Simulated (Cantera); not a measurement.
Cantera with NASA thermochemical tables; ideal gases at 1 bar, condensed phases pure. Values are per mole of reaction as written; species without (g) are pure solids or liquids, kept so even where they would boil at 1 bar.

Q: Between 725 and 1225 K, where is each reaction favourable under standard conditions?
- N₂O(g) + 3 B₂O₃ = 3 B₂O₂(g) + 2 NO₂(g)

A: 
- N₂O(g) + 3 B₂O₃ = 3 B₂O₂(g) + 2 NO₂(g): ΔG° is 1838 kJ at 725 K and 1499 kJ at 1225 K; it stays positive (K < 1). ΔH° is 2298 kJ and ΔS° 652 J/K at 1225 K.
